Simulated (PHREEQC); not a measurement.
Part of a PHREEQC output (ion-association model, phreeqc.dat) (species under 1e-09 mol/kgw left out):

```
Initial solution 1.

-----------------------------Solution composition------------------------------

	Elements           Molality       Moles

	B                 3.200e-02   3.200e-02
	Cu(2)             1.600e-02   1.600e-02
	F                 1.280e-01   1.280e-01
	Na                5.400e-01   5.400e-01
	S(6)              2.720e-01   2.720e-01

----------------------------Description of solution----------------------------

                                       pH  =   3.243      Charge balance
                                       pe  =   4.000
    Specific Conductance (µS/cm,  82°C)  = 74488
                        Density (g/cm³)  =   1.00618
                               Volume (L)  =   1.03621
                        Activity of water  =   0.987
                 Ionic strength (mol/kgw)  =   6.448e-01
                       Mass of water (kg)  =   1.000e+00
                 Total alkalinity (eq/kg)  =  -1.000e-01
                       Temperature (°C)  =  82.00
                  Electrical balance (eq)  =   1.269e-13
 Percent error, 100*(Cat-|An|)/(Cat+|An|)  =   0.00
                               Iterations  =   9
                                  Total H  = 1.110467e+02
                                  Total O  = 5.660937e+01

----------------------------Distribution of species----------------------------

                                               Log       Log       Log    mole V
   Species          Molality    Activity  Molality  Activity     Gamma  cm³/mol

   H+              7.770e-04   5.711e-04    -3.110    -3.243    -0.134      0.00
   H2O             5.551e+01   9.867e-01     1.744    -0.006     0.000     18.56
B             3.200e-02
   BF4-            2.431e-02   1.742e-02    -1.614    -1.759    -0.145     (0)
   BF3OH-          2.703e-03   1.937e-03    -2.568    -2.713    -0.145     (0)
   BF2(OH)2-       2.517e-03   1.804e-03    -2.599    -2.744    -0.145     (0)
   H3BO3           2.463e-03   2.858e-03    -2.608    -2.544     0.064     41.80
   BF(OH)3-        1.064e-05   7.626e-06    -4.973    -5.118    -0.145     (0)
   H2BO3-          9.619e-09   6.895e-09    -8.017    -8.161    -0.145     (0)
Cu(2)         1.600e-02
   CuSO4           8.878e-03   1.030e-02    -2.052    -1.987     0.064     16.99
   Cu+2            6.902e-03   1.375e-03    -2.161    -2.862    -0.701    -26.30
   CuF+            2.199e-04   1.576e-04    -3.658    -3.802    -0.145     (0)
   Cu2(OH)2+2      1.083e-07   2.859e-08    -6.965    -7.544    -0.578     (0)
   CuOH+           3.950e-08   2.376e-08    -7.403    -7.624    -0.221     (0)
F             1.280e-01
   BF4-            2.431e-02   1.742e-02    -1.614    -1.759    -0.145     (0)
   HF              9.263e-03   1.075e-02    -2.033    -1.969     0.064     13.92
   F-              6.995e-03   4.061e-03    -2.155    -2.391    -0.236     -1.53
   BF3OH-          2.703e-03   1.937e-03    -2.568    -2.713    -0.145     (0)
   BF2(OH)2-       2.517e-03   1.804e-03    -2.599    -2.744    -0.145     (0)
   NaF             6.248e-04   7.248e-04    -3.204    -3.140     0.064      8.47
   HF2-            2.594e-04   1.859e-04    -3.586    -3.731    -0.145     23.48
   CuF+            2.199e-04   1.576e-04    -3.658    -3.802    -0.145     (0)
   BF(OH)3-        1.064e-05   7.626e-06    -4.973    -5.118    -0.145     (0)
Na            5.400e-01
   Na+             4.541e-01   3.101e-01    -0.343    -0.508    -0.166      0.90
   NaSO4-          8.528e-02   5.548e-02    -1.069    -1.256    -0.187     17.60
   NaF             6.248e-04   7.248e-04    -3.204    -3.140     0.064      8.47
S(6)          2.720e-01
   SO4-2           1.690e-01   2.635e-02    -0.772    -1.579    -0.807     19.88
   NaSO4-          8.528e-02   5.548e-02    -1.069    -1.256    -0.187     17.60
   CuSO4           8.878e-03   1.030e-02    -2.052    -1.987     0.064     16.99
   HSO4-           8.859e-03   6.350e-03    -2.053    -2.197    -0.145     42.39

------------------------------Saturation indices-------------------------------

  Phase               SI** log IAP   log K(355 K,   1 atm)

  H2(g)           -14.72    -17.84   -3.13  H2
  H2O(g)           -0.30     -0.01    0.30  H2O
  O2(g)           -38.15    -41.26   -3.11  O2

**For a gas, SI = log10(fugacity). Fugacity = pressure * phi / 1 atm.
  For ideal gases, phi = 1.
```

### Question
What share of the Na does its main species hold, and what mean charge does dissolved Na carry?

### Answer
Na+ holds 84 % of the Na; over all its species the charge per Na is 0.68.

No solid was allowed to form. At this temperature some constants are extrapolated from 25 °C, and those without enthalpy data are left unchanged. Real BF4- forms and hydrolyses slowly; the run takes it at equilibrium. Rows of some solids may be left out of the saturation table. The pe isn't typed and stays at its default of 4, so the indices of metals, sulfur and redox gases mean little. The printed conductance leaves out ions that have no diffusion coefficient in the database. Solids whose constants lack an enthalpy keep their 25 °C log K in the table.
